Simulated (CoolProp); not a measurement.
A simple Rankine cycle with R1234yf: condensing at 299.15 K, boiler at 1.99 MPa, turbine inlet 409 K, turbine efficiency 0.85, pump efficiency 0.6, no recuperator. Each further row changes one setting.

The numbers come from the reference Helmholtz-energy equation of state, Lemmon 2022 in CoolProp.

| case | thermal efficiency (%) | net work (kJ/kg) | heat in (kJ/kg) | turbine exit temperature (K) | volume ratio over the turbine |
|---|---|---|---|---|---|
| as stated | 8.3 | ___ | 248 | 377.9 | 2.88 |
| condensing temperature 291.15 K | 9.8 | ___ | ___ | 371.9 | ___ |
| boiler pressure 1.39 MPa | ___ | 14.4 | 254 | 389.6 | 1.98 |
| turbine efficiency 0.75 | 7.2 | 17.9 | 248 | 380.3 | ___ |

Problem. Complete the blanks.

Solution. 
- as stated, net work (kJ/kg): 20.5
- condensing temperature 291.15 K, net work (kJ/kg): 25.3
- condensing temperature 291.15 K, heat in (kJ/kg): 259
- condensing temperature 291.15 K, volume ratio over the turbine: 3.61
- boiler pressure 1.39 MPa, thermal efficiency (%): 5.7
- turbine efficiency 0.75, volume ratio over the turbine: 2.90
